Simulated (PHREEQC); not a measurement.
Brine: an equilibrium model

A solution holds 0.17 mol/kgw MgSO4, 0.0012 mol/kgw H3BO3 and 0.39 mol/kgw NaCl, at 25 °C. Closed to the air; pH follows from the charge balance.

Computed with PHREEQC (Pitzer model, pitzer.dat).

Question: Give the saturation index SI = log(IAP/K) of Halite (NaCl), Thenardite (Na2SO4), Epsomite (MgSO4:7H2O), Mirabilite (Na2SO4:10H2O), Boric_acid,s (B(OH)3), Kieserite (MgSO4:H2O), before anything precipitates. Which could form?

Answer: Halite -2.79; Thenardite -2.79; Epsomite -1.63; Mirabilite -1.93; Boric_acid,s -2.89; Kieserite -3.17. All of them are undersaturated. (pH 6.03.)

In brines, pH and single-ion activities rest on the MacInnes convention.
